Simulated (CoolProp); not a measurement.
A single-stage vapour-compression cycle with the fluid: evaporating at 217.15 K (dew point), condensing at 278.15 K (bubble point), superheat 8 K, subcooling 8 K, compressor efficiency 0.9, no pressure losses. The same conditions are run with several fluids, on thermodynamics alone (safety and materials aside).

Computed with CoolProp (reference Helmholtz-energy equation of state of each fluid (hydrogen sulfide: Lemmon 2006; carbonyl sulfide: Lemmon 2006; R152A: Outcalt 1996; ammonia: Gao 2020; R1234ze(E): Thol 2016; isobutane: Bücker 2006)).

Task: Rank hydrogen sulfide, carbonyl sulfide, R152A, ammonia, R1234ze(E), isobutane by cooling COP, highest first.

Result: isobutane (2.68), R152A (2.65), R1234ze(E) (2.63), carbonyl sulfide (2.57), hydrogen sulfide (2.48), ammonia (2.41)

| fluid | pressure ratio | discharge temperature (K) | refrigerating effect (kJ/kg) | volumetric capacity (kJ/m³) |
|---|---|---|---|---|
| hydrogen sulfide | 9.51 | 408.4 | 442 | 1030 |
| carbonyl sulfide | 9.81 | 374.9 | 253 | 636 |
| R152A | 16.4 | 337.1 | 278 | 191 |
| ammonia | 18.2 | 458.2 | 1210 | 315 |
| R1234ze(E) | 17.9 | 302.1 | 154 | 137 |
| isobutane | 15.8 | 302.8 | 298 | 111 |
